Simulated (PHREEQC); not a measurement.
Predominance of Ca at 25 °C: total Ca 1e-05 mol/kgw, in an inert sodium salt; pH is set by adding NaOH or an inert acid, and the ionic strength runs from 0.010 to 0.63 mol/kgw over the map. No CO2 enters from the air. The second axis is log10 of total P in mol/kgw; Ca is present as Ca, under 0.21 atm of O2. Solids allowed: Portlandite, Hydroxyapatite. Others were left out.  Each point names the form that holds most of the Ca.

Model: ion-association model, wateq4f.dat, run in PHREEQC.

```
log total P | pH from 4 to 13 in steps of 0.56
  -1.2 | 1 1 1 1 1 4 4 4 3 3 3 3 3 3 3 3 3
  -1.7 | 1 1 1 1 1 1 4 4 2 2 2 3 3 3 3 3 2
  -2.2 | 1 1 1 1 1 1 1 1 2 2 2 2 2 3 3 2 2
  -2.7 | 1 1 1 1 1 1 1 1 2 2 2 2 2 2 2 2 2
  -3.2 | 1 1 1 1 1 1 1 1 1 2 2 2 2 2 2 2 2
  -3.7 | 1 1 1 1 1 1 1 1 1 2 2 2 2 2 2 2 2
  -4.2 | 1 1 1 1 1 1 1 1 1 1 2 2 2 2 2 2 2
  -4.7 | 1 1 1 1 1 1 1 1 1 1 1 2 2 2 2 2 2
  -5.2 | 1 1 1 1 1 1 1 1 1 1 1 1 2 2 2 2 2
  -5.7 | 1 1 1 1 1 1 1 1 1 1 1 1 1 1 1 1 1
  -6.2 | 1 1 1 1 1 1 1 1 1 1 1 1 1 1 1 1 1
  -6.7 | 1 1 1 1 1 1 1 1 1 1 1 1 1 1 1 1 1
  -7.2 | 1 1 1 1 1 1 1 1 1 1 1 1 1 1 1 1 1
```

Key: 1 = Ca+2, 2 = Hydroxyapatite (solid), 3 = CaPO4-, 4 = CaHPO4 (aq).

Phases and species missing from the database can't appear, and slow reactions may keep a real system off this map. H3PO4, which wateq4f.dat lacks, is added to it with the constant of phreeqc.dat.
